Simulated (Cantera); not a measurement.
Input: 1 mol CHF3, 0.02 mol Si, 0.76 mol H2, at 0.00900 Torr.

Cantera equilibrium calculation (NASA polynomials, part measured and part estimated; ideal gas, pure solids and liquids). Candidate condensed phases: C, C6H6, C7H8, C8H18, Si, SiC; 113 gas species. Gases not in the tables: C2F6 and larger saturated fluorocarbons. Rates play no part. All values below are at 950 °C.

Base state: HF 0.955, CF4 0.0379, SiF4 0.00758, CF2 1.48e-5, F 1.36e-5 (mole fractions); condensed: C(graphite).

What changes in the equilibrium state with this change: 0.11 mol HCl added?


| species | before | after |
|---|---|---|
| HF | 0.955 | 0.927 |
| Cl | 0 | 0.0319 |
| CF4 | 0.0379 | 0.0273 |
| SiF4 | 0.00758 | 0.00710 |
| HCl | 0 | 0.00647 |
| Cl2 | 0 | 0.000341 |
| CClF3 | 0 | 1.14e-5 |
| CF2 | 1.48e-5 | 1.25e-5 |
| C(graphite), mol | 0.900 | 0.923 |
